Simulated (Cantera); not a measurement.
Mixture: C₂H₄ : O₂ : N₂ = 1 : 5.88 : 22.1 (molar parts), equivalence ratio 0.51, at 150000 Pa, adiabatic and at constant pressure. Ignition delay is the time to a rise of 400 K.

Model: GRI-Mech 3.0 (53 species, 325 reactions), integrated in Cantera. GRI-Mech 3.0 was tuned for natural gas; its chemistry of ethylene as a main component is partial and can be far from experiment. Where the delays flatten at high temperature, the 400 K rule measures the pace of heat release, not the induction time.

Problem. What does this change do: pressure from 150000 Pa to 3400000 Pa?

Solution. 
```tsv
quantity	before	after
delay at 1100 K	5.64 ms	6.10 ms
delay at 1200 K	0.358 ms	1.12 ms
delay at 1300 K	94.2 µs	0.167 ms
delay at 1400 K	47.4 µs	29.2 µs
delay at 1500 K	29.2 µs	6.52 µs
apparent activation energy between 1450 and 1550 K	80 kJ/mol	240 kJ/mol
```
The pressure lies above the range GRI-Mech 3.0 was tuned for (to about 10 atm).
